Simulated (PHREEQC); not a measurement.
A PHREEQC input (ion-association model, wateq4f.dat):

```
SOLUTION 1
  temp 20
  units mg/kgw
  pH 6.76
  pe 10.9
  Na 0.123
  K 0.0252 charge
  Ca 0.434
  Mg 0.115
  Cl 0.662
  S(6) 0.263 as SO4
  Alkalinity 0.888 as HCO3
  F 0.000159
  Sr 0.00371
  Cu(2) 0.0119
  B 0.000283
  Br 0.000462
  O(0) 0.00753
END
USE solution 1
EQUILIBRIUM_PHASES 1
  Celestite 0 0
  Quartz 0 0.5
  CO2(g) -2.5 10
END
```

The run finishes without an error or a warning.

Its last state differs from that of the intended input:

```json
[
 {"quantity": "ionic strength (mol/kgw)", "as run": "6.02e-5", "intended": "5.96e-5"},
 {"quantity": "KSO4- (mol/kgw)", "as run": "3.03e-11", "intended": "1.09e-11"}
]
```

Q: One thing in the input isn't as intended. What explains the difference?

A: Several could match; the one computed here: The fault: charge balance asked on the minor ion K. The line should read `K 0.0252` where the input has `K 0.0252 charge`.
